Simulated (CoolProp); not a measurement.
A single-stage vapour-compression cycle with the fluid: evaporating at 296.15 K (dew point), condensing at 323.15 K (bubble point), superheat 10 K, subcooling 2 K, compressor efficiency 0.7, no pressure losses. The same conditions are run with several fluids, on thermodynamics alone (safety and materials aside).

The numbers come from the reference Helmholtz-energy equation of state of each fluid (benzene: Thol 2012; R1336mzz(E): Akasaka 2023; R227EA: Lemmon 2016; CF3OCH3 (HFE-143m): Akasaka 2012; tetrahydrofuran: Fiedler 2023; n-perfluorohexane: Gao 2022) in CoolProp.

```tsv
fluid	cooling COP	pressure ratio	discharge temperature (K)	refrigerating effect (kJ/kg)	volumetric capacity (kJ/m³)
benzene	7.22	3.13	354.2	401	143
R1336mzz(E)	6.80	2.39	332.2	(withheld)	1520
R227EA	6.46	2.14	330.1	91.1	2940
CF3OCH3 (HFE-143m)	6.62	2.08	338.5	153	3730
tetrahydrofuran	7.22	2.96	354.9	(withheld)	(withheld)
n-perfluorohexane	6.66	2.94	323.2	(withheld)	(withheld)
```

Problem. Complete the blanks.

Solution. 
- R1336mzz(E), refrigerating effect (kJ/kg): 123
- tetrahydrofuran, refrigerating effect (kJ/kg): 414
- tetrahydrofuran, volumetric capacity (kJ/m³): 234
- n-perfluorohexane, refrigerating effect (kJ/kg): 75.3
- n-perfluorohexane, volumetric capacity (kJ/m³): 275

The compression ends wet for: n-perfluorohexane.
